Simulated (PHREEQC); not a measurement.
PHREEQC input (ion-association model, wateq4f.dat):

```
SOLUTION 1
  temp 25
  units mol/kgw
  pH 7 charge
  B 0.21
  F 0.84
  Cu(2) 0.105
  S(6) 0.05
END
```

Output:

```
Initial solution 1.

-----------------------------Solution composition------------------------------

	Elements           Molality       Moles

	B                 2.100e-01   2.100e-01
	Cu(2)             1.050e-01   1.050e-01
	F                 8.400e-01   8.400e-01
	S(6)              5.000e-02   5.000e-02

----------------------------Description of solution----------------------------

                                       pH  =   1.241      Charge balance
                                       pe  =   4.000
                        Activity of water  =   0.993
                 Ionic strength (mol/kgw)  =   3.599e-01
                       Mass of water (kg)  =   1.000e+00
                 Total alkalinity (eq/kg)  =  -7.300e-01
                       Temperature (°C)  =  25.00
                  Electrical balance (eq)  =  -2.218e-11
 Percent error, 100*(Cat-|An|)/(Cat+|An|)  =  -0.00
                               Iterations  =  11
                                  Total H  = 1.111396e+02
                                  Total O  = 5.571978e+01

----------------------------Distribution of species----------------------------

                                               Log       Log       Log    mole V
   Species          Molality    Activity  Molality  Activity     Gamma  cm³/mol

   H+              7.399e-02   5.739e-02    -1.131    -1.241    -0.110      0.00
   OH-             2.627e-13   1.731e-13   -12.581   -12.762    -0.181     (0)
   H2O             5.551e+01   9.925e-01     1.744    -0.003     0.000     18.07
B             2.100e-01
   BF4-            2.022e-01   1.262e-01    -0.694    -0.899    -0.205     (0)
   BF3OH-          4.648e-03   2.899e-03    -2.333    -2.538    -0.205     (0)
   H3BO3           2.708e-03   2.942e-03    -2.567    -2.531     0.036     (0)
   BF2(OH)2-       3.969e-04   2.476e-04    -3.401    -3.606    -0.205     (0)
   BF(OH)3-        3.468e-07   2.163e-07    -6.460    -6.665    -0.205     (0)
   H2BO3-          4.729e-11   2.950e-11   -10.325   -10.530    -0.205     (0)
Cu(2)         1.050e-01
   Cu+2            9.111e-02   2.505e-02    -1.040    -1.601    -0.561     (0)
   CuSO4           1.377e-02   1.496e-02    -1.861    -1.825     0.036     (0)
   CuF+            1.152e-04   8.419e-05    -3.939    -4.075    -0.136     (0)
   CuOH+           6.423e-09   4.332e-09    -8.192    -8.363    -0.171     (0)
   Cu2(OH)2+2      2.878e-11   8.210e-12   -10.541   -11.086    -0.545     (0)
   Cu(OH)2         1.441e-13   1.565e-13   -12.841   -12.805     0.036     (0)
   Cu(OH)3-        2.232e-25   1.631e-25   -24.651   -24.788    -0.136     (0)
   Cu(OH)4-2       1.973e-36   5.628e-37   -35.705   -36.250    -0.545     (0)
F             8.400e-01
   BF4-            2.022e-01   1.262e-01    -0.694    -0.899    -0.205     (0)
   HF              1.463e-02   1.590e-02    -1.835    -1.799     0.036     (0)
   BF3OH-          4.648e-03   2.899e-03    -2.333    -2.538    -0.205     (0)
   H2F2            6.062e-04   6.586e-04    -3.217    -3.181     0.036     (0)
   BF2(OH)2-       3.969e-04   2.476e-04    -3.401    -3.606    -0.205     (0)
   F-              2.803e-04   1.847e-04    -3.552    -3.734    -0.181     (0)
   CuF+            1.152e-04   8.419e-05    -3.939    -4.075    -0.136     (0)
   HF2-            1.710e-05   1.127e-05    -4.767    -4.948    -0.181     (0)
   BF(OH)3-        3.468e-07   2.163e-07    -6.460    -6.665    -0.205     (0)
H(0)          4.292e-14
   H2              2.146e-14   2.332e-14   -13.668   -13.632     0.036     (0)
O(0)          0.000e+00
   O2              0.000e+00   0.000e+00   -65.158   -65.122     0.036     (0)
S(6)          5.000e-02
   HSO4-           2.372e-02   1.633e-02    -1.625    -1.787    -0.162     (0)
   CuSO4           1.377e-02   1.496e-02    -1.861    -1.825     0.036     (0)
   SO4-2           1.251e-02   2.926e-03    -1.903    -2.534    -0.631     (0)

------------------------------Saturation indices-------------------------------

  Phase               SI** log IAP   log K(298 K,   1 atm)

  Antlerite       -10.68     -2.39    8.29  Cu3(OH)4SO4
  Brochantite     -16.85     -1.51   15.34  Cu4(OH)6SO4
  Chalcanthite     -1.51     -4.15   -2.64  CuSO4:5H2O
  Cu(OH)2          -7.77      0.87    8.64  Cu(OH)2
  CuF2             -8.45     -9.07   -0.62  CuF2
  CuF2:2H2O        -4.52     -9.07   -4.55  CuF2:2H2O
  CuOCuSO4        -14.79     -3.26   11.53  CuO:CuSO4
  CuSO4            -7.14     -4.13    3.01  CuSO4
  H2(g)           -10.48    -13.63   -3.15  H2
  H2O(g)           -1.51     -0.00    1.51  H2O
  Langite         -18.30     -1.51   16.79  Cu4(OH)6SO4:H2O
  O2(g)           -62.23    -65.12   -2.89  O2
  Tenorite         -6.74      0.88    7.62  CuO

**For a gas, SI = log10(fugacity). Fugacity = pressure * phi / 1 atm.
  For ideal gases, phi = 1.
```

This is a speciation only: nothing precipitates in the calculation. Real BF4- forms and hydrolyses slowly; the run takes it at equilibrium. Rows of some solids may be left out of the saturation table. The pe isn't typed and stays at its default of 4, so the indices of metals, sulfur and redox gases mean little.
